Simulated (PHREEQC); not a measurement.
Consider water at 25 °C with 0.07 mol/kgw Pb(NO3)2, 0.075 mol/kgw ZnCl2, 0.06 mol/kgw HCl and 0.000135 mol/kgw NaCl. Closed to the air; pH follows from the charge balance.

Computed with PHREEQC (ion-association model, wateq4f.dat).

Precipitation was switched off in this run.

Task: Order these Pb species by the share of Pb that they hold, largest first: Pb+2, PbCl2, PbNO3+, PbCl+, PbCl3-.

Result: PbCl+ (49 %), Pb+2 (30 %), PbNO3+ (14 %), PbCl2 (5.5 %), PbCl3- (0.68 %)

The pH is 1.33 and the ionic strength 0.376 mol/kgw. Examples of supersaturated solids here: Cotunnite. Others may be too.
